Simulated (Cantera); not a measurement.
Predominance diagram of V at 1300 K against the partial pressures of O₂ and N₂ (log10, bar). Cantera with NASA thermochemical tables; ideal gases at 1 bar, condensed phases pure. Candidates: V(s), VN(s), VO(s), V₂O₃(s), V₂O₄(s), V₂O₅(l). Only these pure phases compete in this equilibrium. VN, VO: taken at fixed stoichiometry. Not in the tables: V₃O₅ to V₆O₁₃, V₂N.

```
log p(N₂) \ log p(O₂)
        columns: -16, -15.2, -14.3, -13.5, -12.6, -11.8, -10.9, -10.1, -9.3, -8.4, -7.6, -6.7, -5.9, -5.1, -4.2, -3.4, -2.5, -1.7, -0.8, 0
      0  A A A A A A A A A B B B B B B B B C C C
   -1.2  A A A A A A A A A B B B B B B B B C C C
   -2.4  A A A A A A A A A B B B B B B B B C C C
   -3.6  A A A A A A A A A B B B B B B B B C C C
   -4.9  A A A A A A A A A B B B B B B B B C C C
   -6.1  A A A A A A A A A B B B B B B B B C C C
   -7.3  A A A A A A A A A B B B B B B B B C C C
   -8.5  A A A A A A A A A B B B B B B B B C C C
   -9.7  A A A A A A A A A B B B B B B B B C C C
  -10.9  A A A A A A A A A B B B B B B B B C C C
  -12.1  A A A A A A A A A B B B B B B B B C C C
  -13.4  A A A A A A A A A B B B B B B B B C C C
  -14.6  A A A A A A A A A B B B B B B B B C C C
  -15.8  A A A A A A A A A B B B B B B B B C C C
    -17  A A A A A A A A A B B B B B B B B C C C
```

A: V₂O₃(s); B: V₂O₄(s); C: V₂O₅(l).
